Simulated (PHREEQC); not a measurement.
A solution holds 0.0064 mol Na2CO3 per kg of water, at 25 °C. Closed to the air; pH follows from the charge balance.

The numbers come from PHREEQC with the Pitzer model, pitzer.dat.

Problem. Give the saturation index SI = log(IAP/K) of Nahcolite (NaHCO3), Natron (Na2CO3:10H2O), before anything precipitates. Which could form?

Solution. Nahcolite -4.61; Natron -5.57. All of them are undersaturated. (pH 10.91.)
